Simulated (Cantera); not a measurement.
Cantera with NASA thermochemical tables; ideal gases at 1 bar, condensed phases pure. Values are per mole of reaction as written; species without (g) are pure solids or liquids, kept so even where they would boil at 1 bar.

Question: Between 1273 and 1473 K, where is each reaction favourable under standard conditions?
- 2 NO2(g) + 8 Cs(g) + 4 H2O(g) ⇌ 8 CsOH + N2(g)

Answer: 
- 2 NO2(g) + 8 Cs(g) + 4 H2O(g) ⇌ 8 CsOH + N2(g): ΔG° is -1299 kJ at 1273 K and -1082 kJ at 1473 K; it stays negative (K > 1). ΔH° is -2656 kJ and ΔS° -1068 J/K at 1473 K.
